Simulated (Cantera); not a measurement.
## Reactions in the system Ca-F-H-S

Standard-state values (1 bar) from the NASA 1993 polynomials, evaluated with Cantera. Values are per mole of reaction as written; species without (g) are pure solids or liquids, kept so even where they would boil at 1 bar.

2 HF(g) + 4 Ca + SF6(g) = H2S(g) + 4 CaF2

```
T (K)  ΔH° (kJ)  ΔS° (J/K)  ΔG° (kJ)  log10 K  condensed phases
-----  --------  ---------  --------  -------  ----------------
575     -3145.8     -298.5   -2974.2   270.18    Ca(s), CaF2(s)
725     -3144.3     -295.6   -2930.0   211.09    Ca(s), CaF2(s)
875     -3136.3     -285.6   -2886.4   172.30    Ca(s), CaF2(s)
1025    -3126.6     -275.4   -2844.3   144.94    Ca(s), CaF2(s)
1175    -3150.8     -296.9   -2801.9   124.56    Ca(l), CaF2(s)
1325    -3139.3     -287.8   -2758.0   108.72    Ca(l), CaF2(s)
1475    -3102.2     -261.6   -2716.3    96.19    Ca(l), CaF2(s)
1625    -3075.5     -244.4   -2678.4    86.09    Ca(l), CaF2(s)
1775    -2938.0     -163.0   -2648.7    77.94    Ca(l), CaF2(l)
1925    -2926.2     -156.6   -2624.7    71.22    Ca(l), CaF2(l)
2075    -2914.4     -150.7   -2601.7    65.49    Ca(l), CaF2(l)
```
